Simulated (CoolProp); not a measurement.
A single-stage vapour-compression cycle with the fluid: evaporating at 309.15 K (dew point), condensing at 335.15 K (bubble point), superheat 10 K, subcooling 0 K, compressor efficiency 0.7, no pressure losses. The same conditions are run with several fluids, on thermodynamics alone (safety and materials aside).

Values from CoolProp's reference Helmholtz-energy equation of state of each fluid (R143a: Lemmon and Jacobsen 2000; cyclohexane: Zhou 2014; diethyl ether: Thol 2014; fluoroethane (R161): Wu 2012; c-C4F8 (RC318): Platzer 1990; n-hexane: Thol 2019). The equations of Platzer and Polt are older, rougher fits.

Problem. Rank R143a, cyclohexane, diethyl ether, fluoroethane (R161), c-C4F8 (RC318), n-hexane by cooling COP, highest first.

Solution. cyclohexane (7.75), n-hexane (7.61), diethyl ether (7.55), fluoroethane (R161) (6.79), c-C4F8 (RC318) (6.73), R143a (5.56)

```json
[
 {"fluid": "R143a", "pressure ratio": "1.80", "discharge temperature (K)": "352.8", "refrigerating effect (kJ/kg)": "106", "volumetric capacity (kJ/m³)": "7610"},
 {"fluid": "cyclohexane", "pressure ratio": "2.66", "discharge temperature (K)": "350.9", "refrigerating effect (kJ/kg)": "348", "volumetric capacity (kJ/m³)": "233"},
 {"fluid": "diethyl ether", "pressure ratio": "2.30", "discharge temperature (K)": "345.6", "refrigerating effect (kJ/kg)": "311", "volumetric capacity (kJ/m³)": "971"},
 {"fluid": "fluoroethane (R161)", "pressure ratio": "1.83", "discharge temperature (K)": "358.9", "refrigerating effect (kJ/kg)": "272", "volumetric capacity (kJ/m³)": "7360"},
 {"fluid": "c-C4F8 (RC318)", "pressure ratio": "2.01", "discharge temperature (K)": "338.9", "refrigerating effect (kJ/kg)": "76.9", "volumetric capacity (kJ/m³)": "2860"},
 {"fluid": "n-hexane", "pressure ratio": "2.56", "discharge temperature (K)": "343.3", "refrigerating effect (kJ/kg)": "314", "volumetric capacity (kJ/m³)": "332"}
]
```
